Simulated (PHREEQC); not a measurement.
PHREEQC input (ion-association model, phreeqc.dat):

```
SOLUTION 1
  temp 44
  units mmol/kgw
  pH 7 charge
  F 9.48
  Si 0.23
END
```

Output (species under 1e-12 mol/kgw left out):

```
Initial solution 1.

-----------------------------Solution composition------------------------------

	Elements           Molality       Moles

	F                 9.480e-03   9.480e-03
	Si                2.300e-04   2.300e-04

----------------------------Description of solution----------------------------

                                       pH  =   2.701      Charge balance
                                       pe  =   4.000
    Specific Conductance (µS/cm,  44°C)  = 1159
                        Density (g/cm³)  =   0.99072
                               Volume (L)  =   1.00956
                        Activity of water  =   1.000
                 Ionic strength (mol/kgw)  =   2.322e-03
                       Mass of water (kg)  =   1.000e+00
                 Total alkalinity (eq/kg)  =  -9.480e-03
                       Temperature (°C)  =  44.00
                  Electrical balance (eq)  =  -7.752e-18
 Percent error, 100*(Cat-|An|)/(Cat+|An|)  =  -0.00
                               Iterations  =  18
                                  Total H  = 1.110210e+02
                                  Total O  = 5.550623e+01

----------------------------Distribution of species----------------------------

                                               Log       Log       Log    mole V
   Species          Molality    Activity  Molality  Activity     Gamma  cm³/mol

   H+              2.096e-03   1.991e-03    -2.679    -2.701    -0.022      0.00
   OH-             2.011e-11   1.902e-11   -10.697   -10.721    -0.024     -3.75
   H2O             5.551e+01   9.998e-01     1.744    -0.000     0.000     18.19
F             9.480e-03
   HF              6.434e-03   6.437e-03    -2.192    -2.191     0.000     13.18
   F-              1.598e-03   1.512e-03    -2.796    -2.820    -0.024     -1.37
   SiF6-2          2.267e-04   1.824e-04    -3.645    -3.739    -0.094     43.20
   HF2-            4.385e-05   4.150e-05    -4.358    -4.382    -0.024     22.59
Si            2.300e-04
   SiF6-2          2.267e-04   1.824e-04    -3.645    -3.739    -0.094     43.20
   H4SiO4          3.318e-06   3.320e-06    -5.479    -5.479     0.000     50.81

------------------------------Saturation indices-------------------------------

  Phase               SI** log IAP   log K(317 K,   1 atm)

  Chalcedony       -2.13     -5.48   -3.34  SiO2
  H2(g)           -13.50    -16.63   -3.13  H2
  H2O(g)           -1.05     -0.00    1.05  H2O
  O2(g)           -50.35    -53.36   -3.00  O2
  Quartz           -1.76     -5.48   -3.72  SiO2
  SiO2(a)          -2.91     -5.48   -2.56  SiO2

**For a gas, SI = log10(fugacity). Fugacity = pressure * phi / 1 atm.
  For ideal gases, phi = 1.
```

No solid was allowed to form. Complexes and solids missing from the database can't appear. At this temperature some constants are extrapolated from 25 °C, and those without enthalpy data are left unchanged. SiF6-2 is the database's only silicon fluoride. Rows of some solids may be left out of the saturation table. The pe isn't typed and stays at its default of 4, so the indices of metals, sulfur and redox gases mean little. The printed conductance leaves out ions that have no diffusion coefficient in the database. Solids whose constants lack an enthalpy keep their 25 °C log K in the table.
